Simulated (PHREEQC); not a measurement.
Predominance of Fe at 10 °C: total Fe 3e-06 mol/kgw, in an inert sodium salt; pH is set by adding NaOH or an inert acid, and the ionic strength runs from 0.10 to 0.63 mol/kgw over the map. No CO2 enters from the air. The second axis is log10 of total S(6) in mol/kgw; Fe is present as Fe(3), under 0.21 atm of O2. The run lets Hematite, Jarosite-Na precipitate or redissolve, and no other solid.  Each point names the form that holds most of the Fe.

All values are PHREEQC results (ion-association model, wateq4f.dat), not measurements.

Which form predominates at each of these points? (1) pH 1, log total S(6) -2.98; (2) pH 1, log total S(6) -0.9; (3) pH 1, log total S(6) -1.32; (4) pH 1, log total S(6) -2.57; (5) pH 6.25, log total S(6) -3.4.

(1) Fe+3; (2) FeSO4+; (3) FeSO4+; (4) Fe+3; (5) Hematite (solid).

Phases and species missing from the database can't appear, and slow reactions may keep a real system off this map. At this temperature some constants are extrapolated from 25 °C, and those without enthalpy data are left unchanged.
